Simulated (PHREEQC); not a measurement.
KOH is added in steps, without added water, to 1 kg of water holding 0.0013 mol/kgw H3AsO3, 0.00083 mol/kgw NaOH and 0.28 mol/kgw NaCl, at 20 °C. The system is closed to oxygen. The system is closed to CO2. Only these solids could form: Arsenolite, Halite.

Base run: PHREEQC, ion-association model, wateq4f.dat. Each further column changes one thing. The table gives pH.

```
KOH added (mol)   base  metal-ligand complexes left out  Debye-Hückel limiting law  all activity coefficients set to 1  Davies equation for every ion
---------------  -----  -------------------------------  -------------------------  ----------------------------------  -----------------------------
0                 9.29                             9.29                       9.18                                9.45                           9.29
0.000225          9.62                             9.62                       9.51                                9.78                           9.63
0.00045          10.04                            10.04                       9.93                               10.20                          10.05
0.000675         10.42                            10.42                      10.32                               10.59                          10.45
0.0009           10.67                            10.67                      10.57                               10.84                          10.70
0.001125         10.84                            10.84                      10.73                               11.00                          10.87
0.00135          10.96                            10.96                      10.86                               11.12                          10.99
0.001575         11.05                            11.05                      10.95                               11.22                          11.09
0.0018           11.13                            11.13                      11.03                               11.30                          11.17
```
